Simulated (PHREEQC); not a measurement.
**Alkaline etch or developer: speciation**

Make-up at 25 °C: 19 mmol/kgw TMAH, 1.4 mmol/kgw H3BO3 and 0.074 mmol/kgw K3PO4. Closed to the air; pH follows from the charge balance.

All values are PHREEQC results (ion-association model, phreeqc.dat), not measurements.

Each row changes one thing in this solution. Precipitation was switched off in this run.

| case | pH | ionic strength (mol/kgw) | H3BO3 (mol/kgw) |
|---|---|---|---|
| as made | 12.18 | 0.0194 | 1.39e-6 |
| TMAH left out | 8.03 | 0.000287 | 0.00132 |
| temperature from 25 to 45 °C | (withheld) | 0.0193 | 3.93e-6 |
| 0.0016 mol/kgw KCl added | 12.18 | 0.0210 | 1.39e-6 |
| K3PO4 left out | 12.18 | 0.0190 | 1.40e-6 |
| TMAH replaced by (CH3)4NCl at the same molality | 7.96 | 0.0193 | 0.00132 |
| diluted 2-fold with water | (withheld) | 0.00968 | 1.39e-6 |
| TMAH from 0.019 to 0.0171 mol/kgw | 12.13 | 0.0175 | 1.56e-6 |
| temperature from 25 to 50 °C | (withheld) | 0.0193 | 4.93e-6 |

Problem. Some entries are withheld; supply them.

Solution. 
- temperature from 25 to 45 °C, pH: 11.58
- diluted 2-fold with water, pH: 11.90
- temperature from 25 to 50 °C, pH: 11.45

(CH3)4N+ isn't in the database: it is added as a free cation with an ion size of 4 Å. Away from 25 °C the constants follow the database's enthalpies or fits; those with neither stay at their 25 °C values.
